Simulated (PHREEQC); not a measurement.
Solution (30 °C): 0.027 mol/kgw MgCl2, 0.00027 mol/kgw Na2HPO4 and 0.82 mol/kgw NaCl. Closed to the air; pH follows from the charge balance.

Model: ion-association model, phreeqc.dat, run in PHREEQC.

Each row changes one thing in this solution. Precipitation was switched off in this run.

```tsv
case	pH	MgOH+ (mol/kgw)	SI of Halite (NaCl)
as made	7.51	1.99e-6	-2.07
0.012 mol/kgw KHCO3 added	___	2.03e-6	-2.07
temperature from 30 to 35 °C	7.46	___	-2.08
MgCl2 from 0.027 to 0.0027 mol/kgw	7.93	___	-2.10
Na2HPO4 left out	6.59	2.45e-7	-2.07
```

Task: What belongs in the gaps?

Result: 
- 0.012 mol/kgw KHCO3 added, pH: 7.53
- temperature from 30 to 35 °C, MgOH+ (mol/kgw): 2.71e-6
- MgCl2 from 0.027 to 0.0027 mol/kgw, MgOH+ (mol/kgw): 5.14e-7

The ionic strength passes 0.7 mol/kgw, the rough limit of the ion-association models, in every such run.
